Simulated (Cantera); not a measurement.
**Reactions in the system C-Cl-Fe-H**

Standard-state values (1 bar) from the NASA 1993 polynomials, evaluated with Cantera. Values are per mole of reaction as written; species without (g) are pure solids or liquids, kept so even where they would boil at 1 bar.

4 Fe + 3 H₂(g) + 6 CH₂Cl₂(g) → 6 CH₃(g) + 4 FeCl₃

| T (K) | ΔH° (kJ) | ΔS° (J/K) | ΔG° (kJ) | log10 K | condensed phases |
|---|---|---|---|---|---|
| 498 | -118.9 | -326.8 | 43.9 | -4.60 | Fe(α), FeCl₃(s) |
| 548 | -111.7 | -313.2 | 59.9 | -5.71 | Fe(α), FeCl₃(s) |
| 598 | 68.3 | -1.0 | 68.9 | -6.02 | Fe(α), FeCl₃(l) |
| 648 | 76.8 | 12.6 | 68.6 | -5.53 | Fe(α), FeCl₃(l) |
| 698 | 84.8 | 24.5 | 67.7 | -5.07 | Fe(α), FeCl₃(l) |
| 748 | 92.4 | 35.0 | 66.2 | -4.62 | Fe(α), FeCl₃(l) |
| 798 | 99.5 | 44.2 | 64.2 | -4.20 | Fe(α), FeCl₃(l) |
| 848 | 106.0 | 52.1 | 61.8 | -3.81 | Fe(α), FeCl₃(l) |
